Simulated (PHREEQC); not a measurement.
PHREEQC input (Pitzer model, pitzer.dat):

```
SOLUTION 1
  temp 25
  units mol/kgw
  pH 7 charge
  C(4) 1.8
  K 3.679
  B 0.0038
  Br 0.079
END
```

Output:

```
Initial solution 1.

-----------------------------Solution composition------------------------------

	Elements           Molality       Moles

	B                 3.800e-03   3.800e-03
	Br                7.900e-02   7.900e-02
	C(4)              1.800e+00   1.800e+00
	K                 3.679e+00   3.679e+00

----------------------------Description of solution----------------------------

                                       pH  =  12.066      Charge balance
                                       pe  =   4.000
    Specific Conductance (µS/cm,  25°C)  = 126712
                        Density (g/cm³)  =   1.18338
                               Volume (L)  =   1.06356
                        Activity of water  =   0.913
                 Ionic strength (mol/kgw)  =   5.469e+00
                       Mass of water (kg)  =   1.000e+00
                 Total alkalinity (eq/kg)  =   3.600e+00
                       Total CO2 (mol/kg)  =   1.800e+00
                       Temperature (°C)  =  25.00
                  Electrical balance (eq)  =  -1.060e-12
 Percent error, 100*(Cat-|An|)/(Cat+|An|)  =  -0.00
                               Iterations  =  19
                         Gamma iterations  =   5
                      Osmotic coefficient  =   0.90689
                         Density of water  =   0.99704
                                  Total H  = 1.110438e+02
                                  Total O  = 6.092762e+01

----------------------------Distribution of species----------------------------

                                                    MacInnes  MacInnes
                                MacInnes       Log       Log       Log    mole V
   Species          Molality    Activity  Molality  Activity     Gamma  cm³/mol

   OH-             6.216e-03   1.076e-02    -2.207    -1.968     0.238      4.03
   H+              4.756e-12   8.590e-13   -11.323   -12.066    -0.743      0.00
   H2O             5.551e+01   9.130e-01     1.744    -0.040     0.000     18.07
B             3.800e-03
   B(OH)4-         3.790e-03   2.087e-03    -2.421    -2.681    -0.259     (0)
   B(OH)3          9.535e-06   3.404e-06    -5.021    -5.468    -0.447     39.23
   B3O3(OH)4-      1.094e-11   1.633e-12   -10.961   -11.787    -0.826     (0)
   B4O5(OH)4-2     1.065e-12   1.755e-14   -11.973   -13.756    -1.783     (0)
Br            7.900e-02
   Br-             7.900e-02   5.245e-02    -1.102    -1.280    -0.178     26.13
C(4)          1.800e+00
   CO3-2           1.790e+00   2.547e-01     0.253    -0.594    -0.847      8.04
   HCO3-           1.001e-02   4.779e-03    -2.000    -2.321    -0.321     35.97
   CO2             6.781e-09   9.869e-09    -8.169    -8.006     0.163     34.43
K             3.679e+00
   K+              3.679e+00   1.659e+00     0.566     0.220    -0.346     11.89

------------------------------Saturation indices-------------------------------

  Phase               SI** log IAP   log K(298 K,   1 atm)

  Boric_acid,s     -5.44     -5.47   -0.03  B(OH)3
  CO2(g)           -6.54     -8.01   -1.47  CO2
  H2O(g)           -1.54     -0.04    1.50  H2O
  K2B4O7:4H2O     -11.17      2.74   13.91  K2B4O7:4H2O
  Kalicinite       -2.50    -12.44   -9.94  KHCO3
  KB5O8:4H2O      -19.61    -14.94    4.67  KB5O8:4H2O

**For a gas, SI = log10(fugacity). Fugacity = pressure * phi / 1 atm.
  For ideal gases, phi = 1.
```

This is a speciation only: nothing precipitates in the calculation. In brines, pH and single-ion activities rest on the MacInnes convention. Rows of some solids may be left out of the saturation table. The pe isn't typed and stays at its default of 4, so the indices of metals, sulfur and redox gases mean little.
